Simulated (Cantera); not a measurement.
A perfectly stirred reactor is fed with C₂H₆ : O₂ : N₂ = 1 : 7.29 : 27.4 (molar parts), equivalence ratio 0.48, at 0.230 bar; it is adiabatic with a 375 K inlet, and is followed from long to short residence time, starting on the burning branch (τ in s: 0.039, 0.021, 0.012, 0.0066, 0.0037, 0.002, 0.0011, 0.00062, 0.00034, 0.00019, 0.00011, 5.9e-05, 3.3e-05).

Cantera simulation using GRI-Mech 3.0 (53 species, 325 reactions); the numbers are that mechanism's predictions, not measurements.

**Question.** What does this change do: inlet temperature 375 to 725 K?

**Answer.** 
| quantity | before | after |
|---|---|---|
| blow-out, bracketed by the residence times tried | burning at 2.00 ms, out at 1.10 ms | burning at 0.620 ms, out at 0.340 ms |
| x(C₂H₆) at τ = 39.0 ms | 8.54e-6 | 2.88e-6 |
| x(O₂) at τ = 39.0 ms | 0.105 | 0.104 |
| x(N₂O) at τ = 39.0 ms | 1.65e-7 | 1.55e-7 |
| x(CH₄) at τ = 39.0 ms | 3.32e-7 | 1.21e-7 |
| x(HO₂) at τ = 39.0 ms | 6.00e-6 | 2.64e-6 |
| x(C₂H₆) at τ = 1.10 ms | 0.0280 | 5.67e-5 |
| x(O₂) at τ = 1.10 ms | 0.204 | 0.109 |
| x(N₂O) at τ = 1.10 ms | <1e-12 | 7.65e-8 |
| x(CH₄) at τ = 1.10 ms | <1e-12 | 3.32e-6 |
| x(HO₂) at τ = 1.10 ms | <1e-12 | 1.54e-5 |

**Question.** What does this change do: 3.5 parts H2 added?

**Answer.** 
```tsv
quantity	before	after
blow-out, bracketed by the residence times tried	burning at 2.00 ms, out at 1.10 ms	burning at 0.190 ms, out at 0.110 ms
x(C₂H₆) at τ = 39.0 ms	8.54e-6	1.27e-6
x(O₂) at τ = 39.0 ms	0.105	0.0547
x(N₂O) at τ = 39.0 ms	1.65e-7	8.11e-8
x(CH₄) at τ = 39.0 ms	3.32e-7	1.58e-7
x(HO₂) at τ = 39.0 ms	6.00e-6	2.08e-6
x(C₂H₆) at τ = 1.10 ms	0.0280	2.46e-5
x(O₂) at τ = 1.10 ms	0.204	0.0620
x(N₂O) at τ = 1.10 ms	<1e-12	3.83e-8
x(CH₄) at τ = 1.10 ms	<1e-12	4.40e-6
x(HO₂) at τ = 1.10 ms	<1e-12	8.09e-6
```
